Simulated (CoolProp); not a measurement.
The fluid at 253.27 K and 0.0879 MPa is compressed adiabatically to 0.197 MPa with isentropic efficiency 0.75. The same conditions are run with several fluids, on thermodynamics alone (safety and materials aside).

Values from CoolProp's reference Helmholtz-energy equation of state of each fluid (R410A: Lemmon 2003; ethane: Bücker 2006; chlorine: Thol 2021; sulfur hexafluoride: Guder 2009; R1123: Akasaka 2020). Blends and air are pseudo-pure fits.

```csv
fluid,work (kJ/kg),final temperature (K),final density (kg/m³)
R410A,?,?,5.96
ethane,79.8,302.0,?
chlorine,34.7,327.1,5.23
sulfur hexafluoride,?,?,12.7
R1123,?,290.3,6.86
```

Fill in the missing entries.


- R410A, work (kJ/kg): 32.4
- R410A, final temperature (K): 296.4
- ethane, final density (kg/m³): 2.39
- sulfur hexafluoride, work (kJ/kg): 15.8
- sulfur hexafluoride, final temperature (K): 280.2
- R1123, work (kJ/kg): 28.5
